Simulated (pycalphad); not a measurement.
# Effect of Si content in Ti-Mn-Fe-Si

Computed with pycalphad from the COST 507 light-alloy database (1999), at 1 atm. The data set is of 1999 and partly superseded. The system is extrapolated from its subsystems; higher-order compounds may be missing. Phase fractions are per mole of atoms.

| alloy | liquidus (°C) | first solid | solidus (°C) | phases at 737 °C |
|---|---|---|---|---|
| Ti-10.68Mn-11.66Fe-1.69Si (at.%) | 1230 | bcc | 1084 | bcc 0.92, LAVES_C14 0.06, SITI3 0.02 |
| Ti-10.68Mn-11.66Fe-2.25Si (at.%) | 1214 | bcc | 1070 | bcc 0.88, LAVES_C14 0.07, SITI3 0.05 |
| Ti-10.68Mn-11.66Fe-4.5Si (at.%) | 1146 | bcc | 1045 | bcc 0.73, SITI3 0.14, LAVES_C14 0.13 |
| Ti-10.68Mn-11.66Fe-6.75Si (at.%) | 1180 | SI3TI5 | 1030 | bcc 0.57, SITI3 0.24, LAVES_C14 0.18 |

Database names, with the compositions (at.%) that they take in these runs: LAVES_C14: Ti 35-43 Mn 27-39 Fe 25-30; SI3TI5: Ti 63 Si 37; SITI3: Ti 75 Si 25.
